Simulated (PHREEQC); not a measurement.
HNO3 is added in steps, without added water, to 1 kg of water holding 25 mmol/kgw ZnSO4, 0.016 mmol/kgw H3AsO4 and 3.3 mmol/kgw HCl, at 25 °C. O2 is buffered at 0.21 atm. CO2 from the air is kept out. The run lets Zincite(c), Zn4(OH)6SO4, Zn5(OH)8Cl2, Zn3(AsO4)2:2.5w, Goslarite precipitate or redissolve, and no other solid.

Base run: PHREEQC, ion-association model, wateq4f.dat. Each further column changes one thing. The table gives H3AsO4 (mol/kgw).

| HNO3 added (mol) | base | temperature from 25 to 5 °C | H3AsO4 from 1.6e-05 to 8e-05 mol/kgw | 0.027 mol/kgw NaHCO3 added | no solid may form |
|---|---|---|---|---|---|
| 0 | 3.54e-6 | 3.30e-6 | 1.79e-5 | 1.03e-8 | 3.54e-6 |
| 0.006125 | 7.25e-6 | 6.86e-6 | 3.63e-5 | 1.26e-8 | 7.25e-6 |
| 0.01531 | 1.00e-5 | 9.60e-6 | 5.03e-5 | 1.62e-8 | 1.00e-5 |
| 0.02144 | 1.11e-5 | 1.07e-5 | 5.56e-5 | 2.73e-8 | 1.11e-5 |
| 0.02756 | 1.19e-5 | 1.15e-5 | 5.94e-5 | 3.91e-6 | 1.19e-5 |
| 0.03369 | 1.24e-5 | 1.20e-5 | 6.22e-5 | 7.36e-6 | 1.24e-5 |
| 0.04288 | 1.30e-5 | 1.27e-5 | 6.52e-5 | 1.00e-5 | 1.30e-5 |
| 0.049 | 1.34e-5 | 1.30e-5 | 6.68e-5 | 1.11e-5 | 1.34e-5 |

The database has no arsenate complexes of Zn. Away from 25 °C the constants follow the database's enthalpies or fits; those with neither stay at their 25 °C values. Solids allowed in the column '0.027 mol/kgw NaHCO3 added': Zincite(c), ZnCO3:H2O, Zn4(OH)6SO4, Zn5(OH)8Cl2, Zn3(AsO4)2:2.5w, Halite, Mirabilite, Goslarite, Nahcolite, Natron.
